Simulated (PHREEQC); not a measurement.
PHREEQC input (Pitzer model, pitzer.dat):

```
SOLUTION 1
  temp 25
  units mol/kgw
  pH 7 charge
  Cl 1.12
  Mg 0.56
END
```

Output:

```
Initial solution 1.

-----------------------------Solution composition------------------------------

	Elements           Molality       Moles

	Cl                1.120e+00   1.120e+00
	Mg                5.600e-01   5.600e-01

----------------------------Description of solution----------------------------

                                       pH  =   6.235      Charge balance
                                       pe  =   4.000
    Specific Conductance (µS/cm,  25°C)  = 66130
                        Density (g/cm³)  =   1.03941
                               Volume (L)  =   1.01338
                        Activity of water  =   0.971
                 Ionic strength (mol/kgw)  =   1.680e+00
                       Mass of water (kg)  =   1.000e+00
                 Total alkalinity (eq/kg)  =  -9.324e-17
                       Temperature (°C)  =  25.00
                  Electrical balance (eq)  =  -6.401e-14
 Percent error, 100*(Cat-|An|)/(Cat+|An|)  =  -0.00
                               Iterations  =   9
                         Gamma iterations  =   4
                      Osmotic coefficient  =   0.96103
                         Density of water  =   0.99704
                                  Total H  = 1.110124e+02
                                  Total O  = 5.550622e+01

----------------------------Distribution of species----------------------------

                                                    MacInnes  MacInnes
                                MacInnes       Log       Log       Log    mole V
   Species          Molality    Activity  Molality  Activity     Gamma  cm³/mol

   H+              5.421e-07   5.823e-07    -6.266    -6.235     0.031      0.00
   OH-             7.242e-08   1.688e-08    -7.140    -7.773    -0.632     -1.08
   H2O             5.551e+01   9.713e-01     1.744    -0.013     0.000     18.07
Cl            1.120e+00
   Cl-             1.120e+00   6.488e-01     0.049    -0.188    -0.237     19.19
Mg            5.600e-01
   Mg+2            5.600e-01   1.861e-01    -0.252    -0.730    -0.478    -19.78
   MgOH+           4.697e-07   4.820e-07    -6.328    -6.317     0.011     (0)

------------------------------Saturation indices-------------------------------

  Phase               SI** log IAP   log K(298 K,   1 atm)

  Bischofite       -5.77     -1.18    4.59  MgCl2:6H2O
  Brucite          -5.40    -16.28  -10.88  Mg(OH)2
  H2O(g)           -1.52     -0.01    1.50  H2O
  MgCl2_2H2O      -15.69     -1.13   14.56  MgCl2:2H2O
  MgCl2_4H2O       -8.13     -1.16    6.98  MgCl2:4H2O

**For a gas, SI = log10(fugacity). Fugacity = pressure * phi / 1 atm.
  For ideal gases, phi = 1.
```

Precipitation was switched off in this run. Rows of some solids may be left out of the saturation table. The pe isn't typed and stays at its default of 4, so the indices of metals, sulfur and redox gases mean little.
